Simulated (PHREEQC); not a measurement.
Dissolve 0.011 mol Na2CO3, 0.00028 mol H3AsO4 and 0.002 mol NiSO4 per kg of water at 25 °C. Closed to the air; pH follows from the charge balance.

Equilibrium calculation in PHREEQC: ion-association model, wateq4f.dat.

```csv
quantity,before,after
pH,10.72,3.65
ionic strength (mol/kgw),0.0299,0.00709
SO4-2 (mol/kgw),0.00190,0.00169
HAsO4-2 (mol/kgw),0.000221,1.09e-7
NiOH+ (mol/kgw),8.90e-8,8.17e-10
H2AsO4- (mol/kgw),3.71e-8,0.000269
SI of Ni4(OH)6SO4 (Ni4(OH)6SO4),-2.60,-24.68
SI of Ni(OH)2 (Ni(OH)2),+2.66,-6.41
```

Question: Which change was made?
A) NiSO4 from 0.002 to 0.02 mol/kgw
B) Na2CO3 left out
C) diluted 2-fold with water
D) diluted 10-fold with water

Answer: B, Na2CO3 left out

This is a speciation only: nothing precipitates in the calculation. Some of these states are supersaturated (in Ni(OH)2, for instance). The database has no arsenate complexes of Ni. The database's nickel carbonate constants are estimates that later reviews lower a good deal.
